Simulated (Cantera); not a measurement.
A perfectly stirred reactor is fed with CH3OH : O2 : N2 = 1 : 1.5 : 5.64 (molar parts), at 760 Torr; it is adiabatic with a 750 K inlet, and is followed from long to short residence time, starting on the burning branch (τ in s: 0.071, 0.03, 0.012, 0.0052, 0.0022, 0.00091, 0.00038, 0.00016, 6.6e-05, 2.8e-05).

Computed with Cantera and GRI-Mech 3.0 (53 species, 325 reactions). GRI-Mech 3.0 was tuned for natural gas; its chemistry of methanol as a main component is partial and can be far from experiment.

Predict: blow-out, bracketed by the residence times tried; x(CH3OH) at τ = 71.0 ms; x(O2) at τ = 71.0 ms; x(H2O2) at τ = 71.0 ms; x(CH2) at τ = 71.0 ms; x(CH3OH) at τ = 0.910 ms; x(O2) at τ = 0.910 ms; x(CH2CO) at τ = 0.910 ms; x(H2O2) at τ = 0.910 ms; x(CH2) at τ = 0.910 ms.


```json
{
  "blow_out_bracketed_by_the_residence_times_tried": "burning at 28.0 µs, the shortest tried",
  "x(CH3OH) at τ = 71.0 ms": "5.51e-7",
  "x(O2) at τ = 71.0 ms": "0.0115",
  "x(H2O2) at τ = 71.0 ms": "1.35e-7",
  "x(CH2) at τ = 71.0 ms": "2.19e-8",
  "x(CH3OH) at τ = 0.910 ms": "2.05e-5",
  "x(O2) at τ = 0.910 ms": "0.0220",
  "x(CH2CO) at τ = 0.910 ms": "5.39e-9",
  "x(H2O2) at τ = 0.910 ms": "2.34e-7",
  "x(CH2) at τ = 0.910 ms": "6.01e-7"
}
```
